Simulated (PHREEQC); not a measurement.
Part of a PHREEQC output (ion-association model, phreeqc.dat) (species under 1e-09 mol/kgw left out):

```
Initial solution 1.

-----------------------------Solution composition------------------------------

	Elements           Molality       Moles

	Cl                6.800e-05   6.800e-05
	F                 3.800e-01   3.800e-01
	Si                5.300e-02   5.300e-02

----------------------------Description of solution----------------------------

                                       pH  =   1.064      Charge balance
                                       pe  =   4.000
    Specific Conductance (µS/cm,  25°C)  = 30096
                        Density (g/cm³)  =   1.00321
                               Volume (L)  =   1.00565
                        Activity of water  =   0.996
                 Ionic strength (mol/kgw)  =   1.599e-01
                       Mass of water (kg)  =   1.000e+00
                 Total alkalinity (eq/kg)  =  -3.801e-01
                       Temperature (°C)  =  25.00
                           Pressure (atm)  = 10.00
                  Electrical balance (eq)  =  -3.053e-16
 Percent error, 100*(Cat-|An|)/(Cat+|An|)  =  -0.00
                               Iterations  =  36
                                  Total H  = 1.111805e+02
                                  Total O  = 5.550622e+01

----------------------------Distribution of species----------------------------

                                               Log       Log       Log    mole V
   Species          Molality    Activity  Molality  Activity     Gamma  cm³/mol

   H+              1.069e-01   8.621e-02    -0.971    -1.064    -0.093      0.00
   H2O             5.551e+01   9.962e-01     1.744    -0.002     0.000     18.06
Cl            6.800e-05
   Cl-             6.800e-05   4.980e-05    -4.167    -4.303    -0.135     18.42
F             3.800e-01
   HF              6.101e-02   6.330e-02    -1.215    -1.199     0.016     12.52
   SiF6-2          5.300e-02   1.706e-02    -1.276    -1.768    -0.492     43.93
   F-              6.786e-04   4.920e-04    -3.168    -3.308    -0.140     -0.94
   HF2-            1.573e-04   1.190e-04    -3.803    -3.924    -0.121     22.41
Si            5.300e-02
   SiF6-2          5.300e-02   1.706e-02    -1.276    -1.768    -0.492     43.93
   H4SiO4          1.402e-08   1.455e-08    -7.853    -7.837     0.016     52.09

------------------------------Saturation indices-------------------------------

  Phase               SI** log IAP   log K(298 K,  10 atm)

  Chalcedony       -4.28     -7.83   -3.55  SiO2
  H2(g)           -10.18    -13.28   -3.11  H2
  H2O(g)           -1.50     -0.00    1.50  H2O
  O2(g)           -62.93    -65.82   -2.90  O2
  Quartz           -3.85     -7.83   -3.98  SiO2
  SiO2(a)          -5.12     -7.83   -2.71  SiO2

**For a gas, SI = log10(fugacity). Fugacity = pressure * phi / 1 atm.
  For ideal gases, phi = 1.
```

### Question
What share of the F does its main species hold, and what mean charge does dissolved F carry?

### Answer
SiF6-2 holds 84 % of the F; over all its species the charge per F is -0.28.

This is a speciation only: nothing precipitates in the calculation. Complexes and solids missing from the database can't appear. SiF6-2 is the database's only silicon fluoride. Rows of some solids may be left out of the saturation table. The pe isn't typed and stays at its default of 4, so the indices of metals, sulfur and redox gases mean little. The printed conductance leaves out ions that have no diffusion coefficient in the database.
